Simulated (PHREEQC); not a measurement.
PHREEQC input (ion-association model, wateq4f.dat):

```
SOLUTION 1
  temp 25
  units mol/kgw
  pH 7 charge
  Br 0.26
  Na 0.260043
  C(4) 0.00025
  Li 0.0005
  N(5) 4.3e-05
END
```

Output:

```
Initial solution 1.

-----------------------------Solution composition------------------------------

	Elements           Molality       Moles

	Br                2.600e-01   2.600e-01
	C(4)              2.500e-04   2.500e-04
	Li                5.000e-04   5.000e-04
	N(5)              4.300e-05   4.300e-05
	Na                2.600e-01   2.600e-01

----------------------------Description of solution----------------------------

                                       pH  =   9.805      Charge balance
                                       pe  =   4.000
                        Activity of water  =   0.991
                 Ionic strength (mol/kgw)  =   2.605e-01
                       Mass of water (kg)  =   1.000e+00
                 Total alkalinity (eq/kg)  =   5.000e-04
                       Total CO2 (mol/kg)  =   2.500e-04
                       Temperature (°C)  =  25.00
                  Electrical balance (eq)  =   3.375e-18
 Percent error, 100*(Cat-|An|)/(Cat+|An|)  =   0.00
                               Iterations  =   8
                                  Total H  = 1.110126e+02
                                  Total O  = 5.550719e+01

----------------------------Distribution of species----------------------------

                                               Log       Log       Log    mole V
   Species          Molality    Activity  Molality  Activity     Gamma  cm³/mol

   OH-             9.248e-05   6.339e-05    -4.034    -4.198    -0.164     (0)
   H+              1.988e-10   1.565e-10    -9.702    -9.805    -0.104      0.00
   H2O             5.551e+01   9.911e-01     1.744    -0.004     0.000     18.07
Br            2.600e-01
   Br-             2.600e-01   1.916e-01    -0.585    -0.718    -0.132     (0)
C(4)          2.500e-04
   NaCO3-          9.125e-05   6.662e-05    -4.040    -4.176    -0.137     (0)
   HCO3-           8.611e-05   6.287e-05    -4.065    -4.202    -0.137     (0)
   CO3-2           6.629e-05   1.884e-05    -4.179    -4.725    -0.546     (0)
   NaHCO3          6.324e-06   6.715e-06    -5.199    -5.173     0.026     (0)
   CO2             2.102e-08   2.232e-08    -7.677    -7.651     0.026     (0)
H(0)          3.267e-31
   H2              1.634e-31   1.735e-31   -30.787   -30.761     0.026     (0)
Li            5.000e-04
   Li+             5.000e-04   3.709e-04    -3.301    -3.431    -0.130     (0)
N(5)          4.300e-05
   NO3-            4.300e-05   2.886e-05    -4.367    -4.540    -0.173     (0)
Na            2.600e-01
   Na+             2.599e-01   1.899e-01    -0.585    -0.721    -0.136     (0)
   NaCO3-          9.125e-05   6.662e-05    -4.040    -4.176    -0.137     (0)
   NaHCO3          6.324e-06   6.715e-06    -5.199    -5.173     0.026     (0)
O(0)          2.563e-31
   O2              1.282e-31   1.361e-31   -30.892   -30.866     0.026     (0)

------------------------------Saturation indices-------------------------------

  Phase               SI** log IAP   log K(298 K,   1 atm)

  CO2(g)           -6.18     -7.65   -1.47  CO2
  H2(g)           -27.61    -30.76   -3.15  H2
  H2O(g)           -1.51     -0.00    1.51  H2O
  Nahcolite        -4.37     -4.92   -0.55  NaHCO3
  Natron           -4.90     -6.21   -1.31  Na2CO3:10H2O
  O2(g)           -27.97    -30.87   -2.89  O2
  Thermonatrite    -6.30     -6.17    0.12  Na2CO3:H2O
  Trona           -10.30    -11.10   -0.80  NaHCO3:Na2CO3:2H2O

**For a gas, SI = log10(fugacity). Fugacity = pressure * phi / 1 atm.
  For ideal gases, phi = 1.
```

No solid was allowed to form. Complexes and solids missing from the database can't appear. Rows of some solids may be left out of the saturation table. The pe isn't typed and stays at its default of 4, so the indices of metals, sulfur and redox gases mean little.
